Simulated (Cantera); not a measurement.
A closed system holds: 1 mol Si, 0.15 mol Br₂, 0.024 mol H₂O.

Equilibrium computed with Cantera from the NASA thermochemical tables; the gas is ideal and each condensed phase is pure. Candidate condensed phases: Br₂, H₂O, Si, SiO₂; 28 gas species. Each liquid is taken as pure. Mutual solubility and eutectic melting of coexisting phases are not modelled. The tables' values for SiBr₃ are old estimates. The tables hold silica as quartz up to 1696 K and as liquid above; real silica turns to tridymite and cristobalite and melts near 1996 K. Gases not in the tables: Si(OH)₄. Equilibrium is a limit: real reactors are often held back by kinetics, nucleation or transport.

Stable condensed phases, one row left out:

```
T in °C \ P in Pa
            1000    2200    4600   10000   22000   46000  100000  220000  460000 1000000
   1427        A       A       A       A       B       B       B       B       B       B
   1327        A       A       B       B       B       B       B       B       B       B
   1127        B       B       B       B       B       B       B       B       B       B
   1027        B       B       B       B       B       B       B       B       B       B
    927        B       B       B       B       B       B       B       B       B       B
    827        B       B       B       B       B       B       B       B       B       B
    727        B       B       B       B       B       B       B       B       B       B
    627        B       B       B       B       B       B       B       B       B       B
    527        B       B       B       B       B       B       B       B       B       B
    427        B       B       B       B       B       B       B       B       B       B
```

A: Si; B: Si + SiO₂.

Give the row for 1227 °C.

1000: Si + SiO₂; 2200: Si + SiO₂; 4600: Si + SiO₂; 10000: Si + SiO₂; 22000: Si + SiO₂; 46000: Si + SiO₂; 100000: Si + SiO₂; 220000: Si + SiO₂; 460000: Si + SiO₂; 1000000: Si + SiO₂.
